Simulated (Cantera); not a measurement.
**Metals in furnace atmospheres: Al + CO2 + N2**

Feed: 1 mol Al, 0.17 mol CO2, a varied amount of N2, equilibrated at 1.00 bar.

Equilibrium computed with Cantera from the NASA thermochemical tables; the gas is ideal and each condensed phase is pure. Candidate condensed phases: Al, AlN, Al2O3, C; 32 gas species. Mutual solubility and eutectic melting of coexisting phases are not modelled. The numbers say what is thermodynamically allowed, not how fast it happens.

Task: Map the stable condensed phases over T = 727, 827, 927, 1027, 1127, 1227, 1327, 1427, 1527 °C and n(N2) in mol = 2.1, 2.6, 3.2, 4, 4.9, 6.1, 7.5, 9.3, 11, 14, 18, 22, 27.

Result: 
```
T in °C \ n(N2) in mol
         2.1 2.6 3.2   4 4.9 6.1 7.5 9.3  11  14  18  22  27
   1527    A   A   A   A   A   A   A   A   A   A   A   A   A
   1427    A   A   A   A   A   A   A   A   A   A   A   A   A
   1327    B   B   B   B   A   A   A   A   A   A   A   A   A
   1227    B   B   B   B   B   B   B   B   B   A   A   A   A
   1127    B   B   B   B   B   B   B   B   B   B   B   B   B
   1027    B   B   B   B   B   B   B   B   B   B   B   B   B
    927    B   B   B   B   B   B   B   B   B   B   B   B   B
    827    B   B   B   B   B   B   B   B   B   B   B   B   B
    727    B   B   B   B   B   B   B   B   B   B   B   B   B
```
A: AlN + Al2O3; B: AlN + Al2O3 + C.
